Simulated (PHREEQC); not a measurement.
Synthetic water in mg/L, 25 °C, pH 6.93, pe 0.2: Na 0.00602; K 0.126; Ca 0.0697; Mg 0.0115; Cl 0.0375; S(6) as SO4 0.333; Alkalinity as HCO3 0.00919; N(-3) as NH4 0.000583; B 0.00263; Mn(2) 0.00801; Si as SiO2 0.000818; Sr 0.000123.

Valence states are taken as typed.

Model: ion-association model, phreeqc.dat, run in PHREEQC.

**Question.** Give the saturation index SI = log(IAP/K) of Chalcedony (SiO2), Rhodochrosite (MnCO3), SiO2(a) (SiO2), Quartz (SiO2), before anything precipitates. Which could form?

**Answer.** Chalcedony -4.32; Rhodochrosite -5.86; SiO2(a) -5.15; Quartz -3.89. All of them are undersaturated.

A positive SI says that a solid can form, not how fast.
